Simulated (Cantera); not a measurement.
Input (Python, Cantera) and output of one run.

```python
import numpy as np
import cantera as ct

gas_names = """
    C CCL CCL2 CCL3 CCL4 CH CHCL CHCL3 CH2 CH2CL2 CH3 CH3CL CH4 C2 C2CL2 C2CL4 C2CL6 C2H C2HCL
    C2H2,acetylene C2H2,vinylidene C2H3,vinyl C2H4 C2H5 C2H6 C3 C3H3,propargyl C3H4,allene C3H4,propyne
    C3H4,cyclo- C3H5,allyl C3H6,propylene C3H6,cyclo- C3H7,n-propyl C3H7,i-propyl C3H8 C4 C4H2
    C4H4,1,3-cyclo- C4H6,butadiene C4H6,2-butyne C4H6,cyclo- C4H8,1-butene C4H8,cis2-buten
    C4H8,tr2-butene C4H8,isobutene C4H8,cyclo- C4H9,n-butyl C4H9,i-butyl C4H9,s-butyl C4H9,t-butyl
    C4H10,isobutane C4H10,n-butane C5 C5H6,1,3cyclo- C5H8,cyclo- C5H10,1-pentene C5H10,cyclo-
    C5H11,pentyl C5H11,t-pentyl C5H12,n-pentane C5H12,i-pentane CH3C(CH3)2CH3 C6H2 C6H5,phenyl C6H6
    C6H10,cyclo- C6H12,1-hexene C6H12,cyclo- C6H13,n-hexyl C7H7,benzyl C7H8 C7H14,1-heptene
    C7H15,n-heptyl C7H16,n-heptane C8H8,styrene C8H10,ethylbenz C8H16,1-octene C8H17,n-octyl
    C8H18,isooctane C8H18,n-octane C9H19,n-nonyl C10H8,naphthale C10H21,n-decyl C12H9,o-bipheny
    C12H10,bipheny CL CL2 H HCL H2 Si SiC SiC2 SiC4H12 SiCL SiCL2 SiCL3 SiCL4 SiH SiHCL3 SiH2 SiH2CL2
    SiH3 SiH3CL SiH4 Si2 Si2C Si3
""".split()
cond_names = """
    C(gr) C6H6(L) C7H8(L) C8H18(L),n-octa Si(cr) Si(L) SiC(b)
""".split()


def load(file, names, dense=False):
    # The tables refer to 1 bar. Condensed volumes are neglected.
    table = {s.name: s for s in ct.Species.list_from_file(file)}
    out = []
    for n in names:
        d = dict(table[n].input_data)
        d["thermo"] = dict(d["thermo"], **{"reference-pressure": 1e5})
        if dense:
            d["equation-of-state"] = {"model": "constant-volume", "density": "1e6 g/cm^3"}
        out.append(ct.Species.from_dict(d))
    return out


gas = ct.Solution(thermo="ideal-gas", species=load("nasa_gas.yaml", gas_names))
cond = {s.name: ct.Solution(thermo="fixed-stoichiometry", species=[s], name=s.name)
        for s in load("nasa_condensed.yaml", cond_names, dense=True)}
atoms = {
    'SiCl4': {'Si': 1, 'CL': 4},
    'C2H2': {'C': 2, 'H': 2},
    'H2': {'H': 2},
}
top_T = {'C(gr)': 4500, 'SiC(b)': 3050}  # K; cautious upper limits of use, not melting points


def equilibrate(T, P, feed):
    n = {}
    for name, mol in feed.items():
        for a, k in atoms[name].items():
            n[a] = n.get(a, 0.0) + k * mol
    gas.TPX = T, P, n
    mass = sum(n.values()) * gas.mean_molecular_weight
    gas.equilibrate("TP")
    valid = [c for c in cond.values() if c.min_temp <= T <= top_T.get(c.name, c.max_temp)]
    mix = ct.Mixture([(gas, mass / gas.mean_molecular_weight)] + [(c, 0.0) for c in valid])
    mix.T, mix.P = T, P
    mix.equilibrate("TP", solver="vcs", rtol=1e-11, max_steps=5000)
    return mix


results = []
feed = {'SiCl4': 1, 'C2H2': 0.9, 'H2': 18}  # mol
P = 200  # Pa
for T in [950, 1100, 1250, 1400, 1550, 1700, 1850, 2000, 2150, 2300]:
    mix = equilibrate(T, P, feed)
    results.append((T, P, feed, dict(zip(mix.species_names, mix.species_moles))))
    x = sorted(zip(gas.X, gas.species_names), reverse=True)
    print(f"T = {T:g} K  P = {P:g} Pa  gas = {mix.phase_moles(0):.4g} mol")
    print("   x: " + "  ".join(f"{s} {v:.3e}" for v, s in x if v > 0.0001))
    print("   condensed (mol): " + ("  ".join(f"{mix.phase(i).name} {mix.phase_moles(i):.4g}"
          for i in range(1, mix.n_phases) if mix.phase_moles(i) > 1e-12) or "none"))
```

Result:

```
T = 950 K  P = 200 Pa  gas = 20.68 mol
   x: H2 8.377e-01  HCL 1.514e-01  SiCL4 1.026e-02  SiHCL3 2.603e-04  CH4 2.353e-04
   condensed (mol): C(gr) 1.014  SiC(b) 0.7811
T = 1100 K  P = 200 Pa  gas = 20.88 mol
   x: H2 8.108e-01  HCL 1.882e-01  SiCL4 7.122e-04
   condensed (mol): C(gr) 0.8178  SiC(b) 0.9813
T = 1250 K  P = 200 Pa  gas = 20.9 mol
   x: H2 8.091e-01  HCL 1.905e-01  SiCL2 2.551e-04
   condensed (mol): C(gr) 0.8071  SiC(b) 0.9926
T = 1400 K  P = 200 Pa  gas = 20.9 mol
   x: H2 8.092e-01  HCL 1.900e-01  SiCL2 6.312e-04
   condensed (mol): C(gr) 0.8138  SiC(b) 0.986
T = 1550 K  P = 200 Pa  gas = 20.91 mol
   x: H2 8.094e-01  HCL 1.886e-01  SiCL2 1.289e-03  H 6.336e-04  CL 1.178e-04
   condensed (mol): C(gr) 0.8269  SiC(b) 0.9725
T = 1700 K  P = 200 Pa  gas = 20.94 mol
   x: H2 8.082e-01  HCL 1.859e-01  H 2.962e-03  SiCL2 2.273e-03  CL 5.297e-04
   condensed (mol): C(gr) 0.8457  SiC(b) 0.9518
T = 1850 K  P = 200 Pa  gas = 21.04 mol
   x: H2 8.023e-01  HCL 1.811e-01  H 1.079e-02  SiCL2 3.552e-03  CL 1.851e-03  C2H2,acetylene 2.098e-04
   condensed (mol): C(gr) 0.8695  SiC(b) 0.9216
T = 2000 K  P = 200 Pa  gas = 21.33 mol
   x: H2 7.834e-01  HCL 1.720e-01  H 3.218e-02  CL 5.263e-03  SiCL2 4.959e-03  Si 1.194e-03  C2H2,acetylene 6.018e-04  SiCL 3.084e-04
   condensed (mol): C(gr) 0.9127  SiC(b) 0.8587
T = 2150 K  P = 200 Pa  gas = 22.21 mol
   x: H2 7.320e-01  HCL 1.543e-01  H 8.069e-02  CL 1.244e-02  Si 1.030e-02  SiCL2 6.060e-03  C2H2,acetylene 1.418e-03  SiCL 1.260e-03  SiC2 8.150e-04  Si2C 5.072e-04  SiH 1.927e-04
   condensed (mol): C(gr) 1.127  SiC(b) 0.5625
T = 2300 K  P = 200 Pa  gas = 24.16 mol
   x: H2 6.279e-01  H 1.715e-01  HCL 1.317e-01  Si 2.972e-02  CL 2.589e-02  SiC2 4.102e-03  SiCL2 3.086e-03  C2H2,acetylene 2.713e-03  SiCL 1.863e-03  Si2C 1.073e-03  SiH 3.868e-04
   condensed (mol): C(gr) 1.442
```

These are equilibrium values from Cantera (NASA tables, ideal gas, pure condensed phases), not measurements of a reactor. The tables' values for SiCl, SiCl3 are old estimates; treat these amounts as uncertain. Gases not in the tables: Si2H6 and higher silanes.
